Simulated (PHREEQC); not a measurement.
## Polishing slurry liquid (model solution)

A solution holds 47 mmol/kgw K2CO3, 0.6 mmol/kgw Al(NO3)3 and 0.82 mmol/kgw H3BO3, at 25 °C. Closed to the air; pH follows from the charge balance.

All values are PHREEQC results (ion-association model, wateq4f.dat), not measurements.

Give the saturation index SI = log(IAP/K) of Boehmite (AlOOH), Gibbsite (Al(OH)3), Al(OH)3(a) (Al(OH)3), before anything precipitates. Which could form?

Boehmite -0.23; Gibbsite +0.25; Al(OH)3(a) -2.44. Supersaturated: Gibbsite. (pH 10.97.)
